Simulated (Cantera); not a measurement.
A freely propagating, adiabatic, planar premixed flame of 6.70 % C2H6, 19.6 % O2, 73.7 % N2, equivalence ratio 1.2, unburnt at 425 K and 0.800 bar; mixture-averaged transport, grid criteria slope 0.08 and curve 0.16, no radiation.

Detailed kinetics in Cantera: GRI-Mech 3.0 (53 species, 325 reactions). Burning velocities carry a grid error of a few per cent, more on coarse grids.

### Question
Predict: laminar burning velocity; thermal thickness; peak x(H).

### Answer
| Quantity | Value |
|---|---|
| laminar burning velocity | 76.1 cm/s |
| thermal thickness | 0.399 mm |
| peak x(H) | 0.0118 |
